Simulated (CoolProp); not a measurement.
A simple Rankine cycle with diethyl ether: condensing at 319.15 K, boiler at 1.21 MPa, turbine inlet 407.4 K, turbine efficiency 0.65, pump efficiency 0.7, no recuperator. Each further row changes one setting.

Values from CoolProp's reference Helmholtz-energy equation of state, Thol 2014.

```tsv
case	thermal efficiency (%)	net work (kJ/kg)	heat in (kJ/kg)	turbine exit temperature (K)	volume ratio over the turbine
as stated	10.2	48.7	478	363.3	8.99
turbine inlet 427.4 K	10.1	53.0	525	385.8	8.64
condensing temperature 311.15 K	11.1	55.2	497	359.2	11.7
boiler pressure 0.847 MPa	8.7	43.1	493	374.2	5.88
turbine efficiency 0.55	8.6	40.9	478	367.5	9.11
```
